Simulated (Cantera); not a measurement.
Feed: 1 mol TEOS, 4.9 mol O2, 14 mol N2, 0.82 mol NO.

Cantera equilibrium calculation (NASA polynomials, part measured and part estimated; ideal gas, pure solids and liquids). Candidate condensed phases: C, C6H6, C7H8, C8H18, H2O, Si, SiC, SiO2, Si2N2O, Si3N4; 151 gas species. The feed counts by its element totals alone. The tables hold silica as quartz up to 1696 K and as liquid above; real silica turns to tridymite and cristobalite and melts near 1996 K. The numbers say what is thermodynamically allowed, not how fast it happens.

Stable condensed phases, one row left out:

```
T in °C \ P in Pa
              5     17     59    210    710   2400   8400  29000 100000
    975       A      A      A      A      A      A      A      A      A
    925       A      A      A      A      A      A      A      A      A
    875       A      A      A      A      A      A      A      A      A
    825       A      A      A      A      A      A      A      A      A
    775       A      A      A      A      A      A      A      A      A
    725       A      A      A      A      A      A      A      A      A
    625       A      A      A      A      A      A      A      A      B
    575       A      A      A      A      A      A      A      B      B
```

A: SiO2; B: C + SiO2.

**Question.** Give the row for 675 °C.

**Answer.** 5: SiO2; 17: SiO2; 59: SiO2; 210: SiO2; 710: SiO2; 2400: SiO2; 8400: SiO2; 29000: SiO2; 100000: SiO2.
